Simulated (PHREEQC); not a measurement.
Solution (25 °C): 0.0097 mol/kgw CuSO4, 0.021 mol/kgw H3AsO4 and 6.9e-05 mol/kgw NaCl. It is in equilibrium with CO2 at log p = -2 (atm). Otherwise closed; pH follows from the charge balance.

Model: ion-association model, wateq4f.dat, run in PHREEQC.

No solid was allowed to form.

Problem. What pH, ionic strength does the model give?

Solution. pH 2.17; ionic strength 0.0358 mol/kgw.

Problem. In which forms is As present?

Solution. H3AsO4 53 %, H2AsO4- 47 % of the As.

Complexes and solids missing from the database can't appear. The database has no arsenate complexes of Cu.
